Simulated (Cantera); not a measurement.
Charge: 1 mol SiCl4, 0.015 mol C2H2, 3.3 mol H2.

Cantera equilibrium calculation (NASA polynomials, part measured and part estimated; ideal gas, pure solids and liquids). Candidate condensed phases: C, C6H6, C7H8, C8H18, Si, SiC; 109 gas species. The tables' values for SiCl3 are old estimates. The numbers say what is thermodynamically allowed, not how fast it happens.

What condenses at these points (T in K, P in Pa): (1923, 37000); (1773, 100); (1923, 100); (2523, 100); (2298, 720)?


```json
[
 {"T (K)": "1923", "P in Pa": "37000", "condensed phases": "SiC", "Si condensed (%)": "3.0"},
 {"T (K)": "1773", "P in Pa": "100", "condensed phases": "SiC", "Si condensed (%)": "3.0"},
 {"T (K)": "1923", "P in Pa": "100", "condensed phases": "SiC", "Si condensed (%)": "3.0"},
 {"T (K)": "2523", "P in Pa": "100", "condensed phases": "gas only", "Si condensed (%)": "0.0"},
 {"T (K)": "2298", "P in Pa": "720", "condensed phases": "gas only", "Si condensed (%)": "0.0"}
]
```
